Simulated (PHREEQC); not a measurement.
A solution holds 0.00095 mol/kgw H2SO4, 3.5e-06 mol/kgw H4SiO4 and 0.00012 mol/kgw KH2PO4, at 25 °C. Closed to the air; pH follows from the charge balance.

Computed with PHREEQC (ion-association model, wateq4f.dat).

### Question
Give the saturation index SI = log(IAP/K) of Chalcedony (SiO2), SiO2(a) (SiO2), Quartz (SiO2), before anything precipitates. Which could form?

### Answer
Chalcedony -1.90; SiO2(a) -2.74; Quartz -1.48. All of them are undersaturated. (pH 2.78.)

H3PO4, which wateq4f.dat lacks, is added to it with the constant of phreeqc.dat.

A positive SI says that a solid can form, not how fast.
